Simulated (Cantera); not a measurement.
Equilibrium for roasting and sulfation: FeS2 + SO2 + N2

Feed: 1 mol FeS2, 4.1 mol SO2, a varied amount of N2, equilibrated at 1.70 bar.

Equilibrium computed with Cantera from the NASA thermochemical tables; the gas is ideal and each condensed phase is pure. Candidate condensed phases: Fe, FeO, FeS, FeSO4, FeS2, Fe2O3, Fe2(SO4)3, Fe3O4, S; 19 gas species. FeS: taken at fixed stoichiometry. Equilibrium is a limit: real reactors are often held back by kinetics, nucleation or transport.

Map the stable condensed phases over T = 650, 700, 750, 800, 850, 900, 950, 1000, 1050, 1100, 1150, 1200, 1250 K and n(N2) in mol = 2.5, 6.5, 10, 15, 19, 23, 27, 31.


```
T in K \ n(N2) in mol
         2.5 6.5  10  15  19  23  27  31
   1250    A   A   A   A   A   A   A   A
   1200    A   A   A   A   A   A   A   A
   1150    A   A   A   A   A   A   A   A
   1100    A   A   A   A   A   A   A   A
   1050    A   A   A   A   A   A   A   A
   1000    A   A   A   A   A   A   A   A
    950    B   A   A   A   A   A   A   A
    900    C   B   B   B   B   B   B   B
    850    C   C   C   C   C   C   C   C
    800    C   C   C   C   C   C   C   C
    750    C   C   C   C   C   C   C   C
    700    D   D   C   C   C   C   C   C
    650    E   E   D   D   D   D   D   D
```
A: FeS; B: FeS + FeS2; C: FeS2 + Fe3O4; D: FeS2 + Fe2O3; E: FeSO4 + FeS2.
